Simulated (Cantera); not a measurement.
Input: 1 mol CuO, 0.82 mol CO, 0.2 mol N2, 1.4 mol C, equilibrated at 0.585 Torr.

Equilibrium computed with Cantera from the NASA thermochemical tables; the gas is ideal and each condensed phase is pure. Candidate condensed phases: C, Cu, CuO, Cu2O; 27 gas species. Equilibrium is a limit: real reactors are often held back by kinetics, nucleation or transport.

log p: log10 of the partial pressure in bar; n: condensed amount in mol.

| T (K) | log p CO | log p Cu | log p N2 | log p Cu2 | log p CN | n C(graphite) | n Cu(l) |
|---|---|---|---|---|---|---|---|
| 1673 | -3.22 | -3.95 | -4.18 | -6.93 | -10.56 | 0.400 | 0.664 |
| 1723 | -3.29 | -3.67 | -4.25 | -6.54 | -10.20 | 0.400 | 0.237 |
| 1773 | -3.33 | -3.59 | -4.29 | -6.54 | [?] | 0.400 | 0 |
| 1823 | -3.33 | -3.59 | -4.29 | -6.70 | -9.49 | 0.400 | 0 |
| 1873 | -3.33 | -3.59 | -4.29 | -6.85 | -9.16 | 0.400 | 0 |
| 1923 | -3.33 | -3.59 | -4.29 | -6.99 | -8.85 | 0.400 | 0 |
| 1973 | -3.33 | -3.59 | -4.29 | -7.12 | -8.55 | 0.400 | 0 |
| 2023 | -3.33 | -3.59 | -4.29 | [?] | [?] | 0.400 | 0 |
| 2073 | -3.33 | -3.59 | -4.29 | -7.37 | -7.99 | 0.400 | 0 |

Fill in the missing entries.


- 2023, log p Cu2: -7.25
- 2023, log p CN: -8.26
- 1773, log p CN: -9.85
